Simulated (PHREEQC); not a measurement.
Solution (25 °C): 0.014 mol/kgw KBr, 0.00022 mol/kgw K3PO4 and 0.26 mol/kgw HI. Closed to the air; pH follows from the charge balance.

Model: ion-association model, wateq4f.dat, run in PHREEQC.

The pH is 0.69, the ionic strength is 0.274 mol/kgw and the activity of water is 0.991. The total alkalinity comes out as -260 meq/kg.

```json
[
 {"species": "I-", "molality": "0.260", "activity": "0.191", "log γ": "-0.133"},
 {"species": "H+", "molality": "0.259", "activity": "0.204", "log γ": "-0.105"},
 {"species": "K+", "molality": "0.0147", "activity": "0.0101", "log γ": "-0.163"},
 {"species": "Br-", "molality": "0.0140", "activity": "0.0103", "log γ": "-0.133"},
 {"species": "H3PO4", "molality": "0.000210", "activity": "0.000223", "log γ": "0.027"},
 {"species": "H2PO4-", "molality": "1.02e-5", "activity": "7.45e-6", "log γ": "-0.138"}
]
```

Precipitation was switched off in this run. H3PO4, which wateq4f.dat lacks, is added to it with the constant of phreeqc.dat.
